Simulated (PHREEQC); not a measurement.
0.61 g of hydrous ferric oxide (600 m²/g; 0.2 weak and 0.005 strong sites per Fe, Dzombak-Morel constants, diffuse double layer) in 1 kg of water with 0.05 mol/kgw of an inert sodium salt and 0.0082 mmol/kgw CuSO4 and 0.0088 mmol/kgw Ag2SO4, at 25 °C; the pH is set by adding NaOH or the inert anion's acid. O2 is buffered at 0.21 atm. No CO2 enters from the air. Nothing may precipitate in this run.

The series has 17 steps of pH, from 3 to 9.

All values are PHREEQC results (ion-association model, wateq4f.dat), not measurements.

Task: Near which pH is half of the S sorbed, and on which side is more sorbed?

Result: Near pH 6.6, with more sorbed at lower pH.

Task: Near which pH is half of the Cu sorbed, and on which side is more sorbed?

Result: Near pH 4.7, with more sorbed at higher pH.

Task: Near which pH is half of the Ag sorbed, and on which side is more sorbed?

Result: Near pH 6.6, with more sorbed at higher pH.

Species that the database lacks are ignored. The database's constant for dissolved Cu(OH)2 is higher than later reviews accept. The oxide is taken as insoluble; below pH 4 it would dissolve.
